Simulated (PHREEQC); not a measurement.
Solution (25 °C): 0.13 mol/kgw LiI, 0.019 mol/kgw H3BO3 and 0.21 mol/kgw (CH3)4NCl. Closed to the air; pH follows from the charge balance.

All values are PHREEQC results (ion-association model, wateq4f.dat), not measurements.

The ionic strength comes out as 0.340 mol/kgw. What activity coefficients do I-, H2BO3-, Cl-, Li+, H+ get?

I- 0.73, H2BO3- 0.63, Cl- 0.67, Li+ 0.73, H+ 0.78.

This is a speciation only: nothing precipitates in the calculation. (CH3)4N+ isn't in the database: it is added as a free cation with an ion size of 4 Å.
